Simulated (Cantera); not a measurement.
A Cantera script and what it prints.

```python
import numpy as np
import cantera as ct

gas_names = """
    C CCL CCL2 CCL3 CCL4 CH CHCL CHCL3 CH2 CH2CL2 CH3 CH3CL CH4 C2 C2CL2 C2CL4 C2CL6 C2H C2HCL
    C2H2,acetylene C2H2,vinylidene C2H3,vinyl C2H4 C2H5 C2H6 C3 C3H3,propargyl C3H4,allene C3H4,propyne
    C3H4,cyclo- C3H5,allyl C3H6,propylene C3H6,cyclo- C3H7,n-propyl C3H7,i-propyl C3H8 C4 C4H2
    C4H4,1,3-cyclo- C4H6,butadiene C4H6,2-butyne C4H6,cyclo- C4H8,1-butene C4H8,cis2-buten
    C4H8,tr2-butene C4H8,isobutene C4H8,cyclo- C4H9,n-butyl C4H9,i-butyl C4H9,s-butyl C4H9,t-butyl
    C4H10,isobutane C4H10,n-butane C5 C5H6,1,3cyclo- C5H8,cyclo- C5H10,1-pentene C5H10,cyclo-
    C5H11,pentyl C5H11,t-pentyl C5H12,n-pentane C5H12,i-pentane CH3C(CH3)2CH3 C6H2 C6H5,phenyl C6H6
    C6H10,cyclo- C6H12,1-hexene C6H12,cyclo- C6H13,n-hexyl C7H7,benzyl C7H8 C7H14,1-heptene
    C7H15,n-heptyl C7H16,n-heptane C8H8,styrene C8H10,ethylbenz C8H16,1-octene C8H17,n-octyl
    C8H18,isooctane C8H18,n-octane C9H19,n-nonyl C10H8,naphthale C10H21,n-decyl C12H9,o-bipheny
    C12H10,bipheny CL CL2 H HCL H2 Si SiC SiC2 SiC4H12 SiCL SiCL2 SiCL3 SiCL4 SiH SiHCL3 SiH2 SiH2CL2
    SiH3 SiH3CL SiH4 Si2 Si2C Si3
""".split()
cond_names = """
    C(gr) C6H6(L) C7H8(L) C8H18(L),n-octa Si(cr) Si(L) SiC(b)
""".split()


def load(file, names, dense=False):
    # The tables refer to 1 bar. Condensed volumes are neglected.
    table = {s.name: s for s in ct.Species.list_from_file(file)}
    out = []
    for n in names:
        d = dict(table[n].input_data)
        d["thermo"] = dict(d["thermo"], **{"reference-pressure": 1e5})
        if dense:
            d["equation-of-state"] = {"model": "constant-volume", "density": "1e6 g/cm^3"}
        out.append(ct.Species.from_dict(d))
    return out


gas = ct.Solution(thermo="ideal-gas", species=load("nasa_gas.yaml", gas_names))
cond = {s.name: ct.Solution(thermo="fixed-stoichiometry", species=[s], name=s.name)
        for s in load("nasa_condensed.yaml", cond_names, dense=True)}
atoms = {
    'SiH2Cl2': {'Si': 1, 'H': 2, 'CL': 2},
    'CH4': {'C': 1, 'H': 4},
    'H2': {'H': 2},
}
top_T = {'C(gr)': 4500, 'SiC(b)': 3050}  # K; cautious upper limits of use, not melting points


def equilibrate(T, P, feed):
    n = {}
    for name, mol in feed.items():
        for a, k in atoms[name].items():
            n[a] = n.get(a, 0.0) + k * mol
    gas.TPX = T, P, n
    mass = sum(n.values()) * gas.mean_molecular_weight
    gas.equilibrate("TP")
    valid = [c for c in cond.values() if c.min_temp <= T <= top_T.get(c.name, c.max_temp)]
    mix = ct.Mixture([(gas, mass / gas.mean_molecular_weight)] + [(c, 0.0) for c in valid])
    mix.T, mix.P = T, P
    mix.equilibrate("TP", solver="vcs", rtol=1e-11, max_steps=5000)
    return mix


results = []
feed = {'SiH2Cl2': 1, 'CH4': 0.013, 'H2': 7.8}  # mol
T = 1223.15  # K
for P in [100, 240, 560, 1300, 3200, 7500, 18000, 42000, 100000]:
    mix = equilibrate(T, P, feed)
    results.append((T, P, feed, dict(zip(mix.species_names, mix.species_moles))))
    x = sorted(zip(gas.X, gas.species_names), reverse=True)
    print(f"T = {T:g} K  P = {P:g} Pa  gas = {mix.phase_moles(0):.4g} mol")
    print("   x: " + "  ".join(f"{s} {v:.3e}" for v, s in x if v > 1e-06))
    print("   condensed (mol): " + ("  ".join(f"{mix.phase(i).name} {mix.phase_moles(i):.4g}"
          for i in range(1, mix.n_phases) if mix.phase_moles(i) > 1e-12) or "none"))
```

Result:

```
T = 1223.15 K  P = 100 Pa  gas = 9.784 mol
   x: H2 8.457e-01  HCL 1.122e-01  SiCL2 3.622e-02  SiCL3 3.153e-03  SiCL4 2.186e-03  SiHCL3 5.090e-04  SiH2CL2 1.580e-05  H 8.767e-06  CL 1.002e-06
   condensed (mol): Si(cr) 0.5752  SiC(b) 0.013
T = 1223.15 K  P = 240 Pa  gas = 9.753 mol
   x: H2 8.509e-01  HCL 1.069e-01  SiCL2 3.267e-02  SiCL4 4.267e-03  SiCL3 4.183e-03  SiHCL3 1.049e-03  SiH2CL2 3.441e-05  H 5.677e-06
   condensed (mol): Si(cr) 0.5754  SiC(b) 0.013
T = 1223.15 K  P = 560 Pa  gas = 9.711 mol
   x: H2 8.582e-01  HCL 9.941e-02  SiCL2 2.802e-02  SiCL4 7.324e-03  SiCL3 5.075e-03  SiHCL3 1.953e-03  SiH2CL2 6.945e-05  H 3.732e-06
   condensed (mol): Si(cr) 0.5749  SiC(b) 0.013
T = 1223.15 K  P = 1300 Pa  gas = 9.658 mol
   x: H2 8.671e-01  HCL 8.993e-02  SiCL2 2.270e-02  SiCL4 1.116e-02  SiCL3 5.637e-03  SiHCL3 3.323e-03  SiH2CL2 1.320e-04  H 2.462e-06  SiH3CL 1.443e-06
   condensed (mol): Si(cr) 0.5723  SiC(b) 0.013
T = 1223.15 K  P = 3200 Pa  gas = 9.596 mol
   x: H2 8.776e-01  HCL 7.843e-02  SiCL2 1.705e-02  SiCL4 1.551e-02  SiCL3 5.761e-03  SiHCL3 5.360e-03  SiH2CL2 2.470e-04  SiH3CL 3.136e-06  H 1.579e-06
   condensed (mol): Si(cr) 0.5654  SiC(b) 0.01299
T = 1223.15 K  P = 7500 Pa  gas = 9.538 mol
   x: H2 8.874e-01  HCL 6.725e-02  SiCL4 1.922e-02  SiCL2 1.240e-02  SiHCL3 7.833e-03  SiCL3 5.469e-03  SiH2CL2 4.257e-04  SiH3CL 6.373e-06  CH4 1.522e-06  H 1.037e-06
   condensed (mol): Si(cr) 0.5544  SiC(b) 0.01299
T = 1223.15 K  P = 18000 Pa  gas = 9.482 mol
   x: H2 8.964e-01  HCL 5.628e-02  SiCL4 2.216e-02  SiHCL3 1.090e-02  SiCL2 8.596e-03  SiCL3 4.889e-03  SiH2CL2 7.154e-04  SiH3CL 1.293e-05  CH4 3.727e-06
   condensed (mol): Si(cr) 0.5388  SiC(b) 0.01296
T = 1223.15 K  P = 42000 Pa  gas = 9.434 mol
   x: H2 9.039e-01  HCL 4.662e-02  SiCL4 2.394e-02  SiHCL3 1.434e-02  SiCL2 5.850e-03  SiCL3 4.193e-03  SiH2CL2 1.145e-03  SiH3CL 2.520e-05  CH4 8.841e-06
   condensed (mol): Si(cr) 0.5201  SiC(b) 0.01292
T = 1223.15 K  P = 100000 Pa  gas = 9.389 mol
   x: H2 9.100e-01  HCL 3.793e-02  SiCL4 2.465e-02  SiHCL3 1.827e-02  SiCL2 3.846e-03  SiCL3 3.449e-03  SiH2CL2 1.805e-03  SiH3CL 4.914e-05  CH4 2.134e-05
   condensed (mol): Si(cr) 0.4984  SiC(b) 0.0128
```

These are equilibrium values from Cantera (NASA tables, ideal gas, pure condensed phases), not measurements of a reactor. Mutual solubility and eutectic melting of coexisting phases are not modelled. The tables' values for SiCl3 are old estimates; treat these amounts as uncertain.
